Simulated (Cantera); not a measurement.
# Thermodynamics of silicon oxide and oxynitride deposition, feed Si2H6 + O3 + H2

Charge: 1 mol Si2H6, a varied amount of O3, 18 mol H2, equilibrated at 0.133 bar.

These are equilibrium values from Cantera (NASA tables, ideal gas, pure condensed phases), not measurements of a reactor. Candidate condensed phases: H2O, Si, SiO2; 18 gas species. The feed counts by its element totals alone. Mutual solubility and eutectic melting of coexisting phases are not modelled. The tables hold silica as quartz up to 1696 K and as liquid above; real silica turns to tridymite and cristobalite and melts near 1996 K. Kinetics and transport are ignored.

**Question.** Map the stable condensed phases over T = 775, 875, 975, 1075, 1175, 1275, 1375, 1475, 1575, 1675, 1775, 1875, 1975 K and n(O3) in mol = 0.17, 0.38, 0.6, 0.81, 1, 1.2, 1.5, 1.7.

**Answer.** 
```
T in K \ n(O3) in mol
         0.17 0.38  0.6 0.81    1  1.2  1.5  1.7
   1975     A    A    A    B    B    B    B    B
   1875     A    A    A    B    B    B    B    B
   1775     A    A    A    B    B    B    B    B
   1675     A    A    C    C    B    B    B    B
   1575     C    C    C    C    C    C    B    B
   1475     C    C    C    C    C    C    B    B
   1375     C    C    C    C    C    C    B    B
   1275     C    C    C    C    C    C    B    B
   1175     C    C    C    C    C    C    B    B
   1075     C    C    C    C    C    C    B    B
    975     C    C    C    C    C    C    B    B
    875     C    C    C    C    C    C    B    B
    775     C    C    C    C    C    C    B    B
```
A: Si; B: SiO2; C: Si + SiO2.
